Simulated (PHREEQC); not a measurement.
0.25 mol of Quartz (SiO2) reacts with 1 kg of water at 25 °C by the database's rate law, with 72 m² per mol, salt factor 1. Oxygen is held at 0.21 atm. CO2 from the air is kept out. No other solid was allowed to form.

All values are PHREEQC results (ion-association model, phreeqc.dat), not measurements.

| time (s) | dissolved Si (mol/kgw) | SI of Quartz |
|---|---|---|
| 1000 | 3.66e-10 | -5.46 |
| 1580 | 5.78e-10 | -5.26 |
| 2510 | 9.18e-10 | -5.06 |
| 3980 | 1.46e-9 | -4.86 |
| 6310 | 2.31e-9 | -4.66 |
| 10000 | 3.66e-9 | -4.46 |
| 15800 | 5.78e-9 | -4.26 |
| 25100 | 9.18e-9 | -4.06 |
| 39800 | 1.46e-8 | -3.86 |
| 63100 | 2.31e-8 | -3.66 |
| 100000 | 3.66e-8 | -3.46 |
| 158000 | 5.78e-8 | -3.26 |
| 251000 | 9.18e-8 | -3.06 |
| 398000 | 1.45e-7 | -2.86 |
| 631000 | 2.30e-7 | -2.66 |
| 1000000 | 3.65e-7 | -2.46 |
